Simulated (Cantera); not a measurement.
Charge: 1 mol SiC, 1.4 mol CO2, 340 mol N2, equilibrated at 1623.15 K and 1.00 bar.

Equilibrium computed with Cantera from the NASA thermochemical tables; the gas is ideal and each condensed phase is pure. Candidate condensed phases: C, Si, SiC, SiO2, Si2N2O, Si3N4; 34 gas species. Equilibrium is a limit: real reactors are often held back by kinetics, nucleation or transport.

Base state: N2 0.993, CO 0.00673 (mole fractions); condensed: C(graphite) + Si2N2O(s).

Problem. What changes in the equilibrium state with this change: CO2 from 1.4 to 0.38 mol?

Solution. 
```csv
species,before,after
N2,0.993,0.999
CO,0.00673,0.000765
"C(graphite), mol",0.101,1.12
"Si2N2O(s), mol",0.499,0.500
```
